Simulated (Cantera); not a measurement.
Standard-state values (1 bar) from the NASA 1993 polynomials, evaluated with Cantera. Values are per mole of reaction as written; species without (g) are pure solids or liquids, kept so even where they would boil at 1 bar.

**Question.** Between 300 and 1000 K, where is each reaction favourable under standard conditions?
- 3 CaF2 + 2 N(g) ⇌ 3 Ca(g) + 2 NF3(g)
- 3 CaF2 + N2(g) + 3 S ⇌ 3 CaS + 2 NF3(g)

**Answer.** 
- 3 CaF2 + 2 N(g) ⇌ 3 Ca(g) + 2 NF3(g): ΔG° is 2860 kJ at 300 K and 2567 kJ at 1000 K; it stays positive (K < 1). ΔH° is 2949 kJ and ΔS° 382 J/K at 1000 K.
- 3 CaF2 + N2(g) + 3 S ⇌ 3 CaS + 2 NF3(g): ΔG° is 1935 kJ at 300 K and 1843 kJ at 1000 K; it stays positive (K < 1). ΔH° is 1938 kJ and ΔS° 94 J/K at 1000 K.
